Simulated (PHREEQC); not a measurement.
Synthetic water in mg/L, 40 °C, pH 2.77, pe 12.7:

```tsv
constituent	mg/L
Na	45.8
K	20.1
Ca	224
Mg	302
Cl	434
S(6) as SO4	1440
Si as SiO2	5.57
Al	0.169
Li	1.22
Fe(3)	7.16
```

Valence states are taken as typed.

All values are PHREEQC results (ion-association model, wateq4f.dat), not measurements.

Give the saturation index SI = log(IAP/K) of Jarosite-K (KFe3(SO4)2(OH)6), Epsomite (MgSO4:7H2O), Gypsum (CaSO4:2H2O), Hematite (Fe2O3), Boehmite (AlOOH), Quartz (SiO2), before anything precipitates. Which could form?

Jarosite-K +0.97; Epsomite -2.83; Gypsum -0.57; Hematite +9.94; Boehmite -5.85; Quartz -0.26. Supersaturated: Jarosite-K, Hematite. (pH 2.77.)

Constants without temperature data keep their 25 °C values here.
